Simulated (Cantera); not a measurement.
An adiabatic, constant-volume homogeneous reactor starts with 10.6 % C2H4, 18.7 % O2, 70.6 % N2, equivalence ratio 1.7, at 1500 K and 100000 Pa.

Model: GRI-Mech 3.0 (53 species, 325 reactions), integrated in Cantera. GRI-Mech 3.0 was tuned for natural gas; its chemistry of ethylene as a main component is partial and can be far from experiment. Above 3000 K some thermodynamic fits are extrapolated.

One state of this run: T (K) = 3057; P (bar) = 2.38; x C2H4 = <1e-12; x O2 = 0.00185; x CO = 0.157; x CH2O = 1.08e-8; x O = 0.00384; x H2O2 = 1.09e-7; x C2H2 = <1e-12. x: mole fraction; the columns are a selection and need not sum to one.

Q: Which value of t (s) does it belong to?
A) 0.000715
B) 6.54e-6
C) 1.00e-6
D) 2.56e-6

A: A, 0.000715
